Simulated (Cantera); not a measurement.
Cantera with NASA thermochemical tables; ideal gases at 1 bar, condensed phases pure. Values are per mole of reaction as written; species without (g) are pure solids or liquids, kept so even where they would boil at 1 bar.

CrN + NO(g) = Cr + N2O(g)

```csv
T (K),ΔH° (kJ),ΔS° (J/K),ΔG° (kJ),log10 K
300,___,___,___,___
873,___,___,___,___
923,103.6,-13.3,115.9,-6.56
973,___,___,___,___
1023,___,___,___,___
1073,103.6,-13.3,117.9,-5.74
```

### Question
Some entries are withheld; supply them.

### Answer

- 300, ΔH° (kJ): 107.6
- 300, ΔS° (J/K): -4.5
- 300, ΔG° (kJ): 108.9
- 300, log10 K: -18.97
- 873, ΔH° (kJ): 103.7
- 873, ΔS° (J/K): -13.2
- 873, ΔG° (kJ): 115.2
- 873, log10 K: -6.89
- 973, ΔH° (kJ): 103.6
- 973, ΔS° (J/K): -13.3
- 973, ΔG° (kJ): 116.5
- 973, log10 K: -6.26
- 1023, ΔH° (kJ): 103.6
- 1023, ΔS° (J/K): -13.3
- 1023, ΔG° (kJ): 117.2
- 1023, log10 K: -5.98
